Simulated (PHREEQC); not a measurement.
Solution (25 °C): 0.1 mmol/kgw PbCl2, 15 mmol/kgw HBF4 and 2.55 mmol/kgw Zn(NO3)2. Closed to the air; pH follows from the charge balance.

All values are PHREEQC results (ion-association model, wateq4f.dat), not measurements.

**Question.** Give the saturation index SI = log(IAP/K) of PbF2 (PbF2), Matlockite (PbClF), before anything precipitates. Which could form?

**Answer.** PbF2 -3.69; Matlockite -2.04. All of them are undersaturated. (pH 1.91.)

Real BF4- forms and hydrolyses slowly; the run takes it at equilibrium.
